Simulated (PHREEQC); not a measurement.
PHREEQC input (Pitzer model, pitzer.dat):

```
SOLUTION 1
  temp 73
  units mmol/kgw
  pH 7 charge
  Br 9.2
  Cl 70
  Mg 35
END
```

Output (species under 1e-12 mol/kgw left out):

```
Initial solution 1.

-----------------------------Solution composition------------------------------

	Elements           Molality       Moles

	Br                9.200e-03   9.200e-03
	Cl                7.000e-02   7.000e-02
	Mg                3.500e-02   3.500e-02

----------------------------Description of solution----------------------------

                                       pH  =   2.150      Charge balance
                                       pe  =   4.000
    Specific Conductance (µS/cm,  73°C)  = 22826
                        Density (g/cm³)  =   0.97933
                               Volume (L)  =   1.02527
                        Activity of water  =   0.998
                 Ionic strength (mol/kgw)  =   1.142e-01
                       Mass of water (kg)  =   1.000e+00
                 Total alkalinity (eq/kg)  =  -9.200e-03
                       Temperature (°C)  =  73.00
                  Electrical balance (eq)  =  -4.051e-14
 Percent error, 100*(Cat-|An|)/(Cat+|An|)  =  -0.00
                               Iterations  =  13
                         Gamma iterations  =   3
                      Osmotic coefficient  =   0.87043
                         Density of water  =   0.97602
                                  Total H  = 1.110216e+02
                                  Total O  = 5.550622e+01

----------------------------Distribution of species----------------------------

                                                    MacInnes  MacInnes
                                MacInnes       Log       Log       Log    mole V
   Species          Molality    Activity  Molality  Activity     Gamma  cm³/mol

   H+              9.200e-03   7.086e-03    -2.036    -2.150    -0.113      0.00
   OH-             4.011e-11   2.631e-11   -10.397   -10.580    -0.183     -3.77
   H2O             5.551e+01   9.981e-01     1.744    -0.001     0.000     18.46
Br            9.200e-03
   Br-             9.200e-03   6.898e-03    -2.036    -2.161    -0.125     25.14
Cl            7.000e-02
   Cl-             7.000e-02   5.201e-02    -1.155    -1.284    -0.129     18.09
Mg            3.500e-02
   Mg+2            3.500e-02   1.218e-02    -1.456    -1.914    -0.458    -22.68
   MgOH+           1.189e-10   9.834e-11    -9.925   -10.007    -0.083     (0)

------------------------------Saturation indices-------------------------------

  Phase               SI** log IAP   log K(346 K,   1 atm)

  Bischofite       -8.49     -4.49    4.00  MgCl2:6H2O
  Brucite         -12.69    -23.07  -10.39  Mg(OH)2
  H2O(g)           -0.46     -0.00    0.46  H2O
  MgCl2_2H2O      -15.60     -4.48   11.11  MgCl2:2H2O
  MgCl2_4H2O      -10.50     -4.49    6.01  MgCl2:4H2O

**For a gas, SI = log10(fugacity). Fugacity = pressure * phi / 1 atm.
  For ideal gases, phi = 1.
```

No solid was allowed to form. Constants without temperature data keep their 25 °C values here. Rows of some solids may be left out of the saturation table. The pe isn't typed and stays at its default of 4, so the indices of metals, sulfur and redox gases mean little. Solids whose constants lack an enthalpy keep their 25 °C log K in the table.
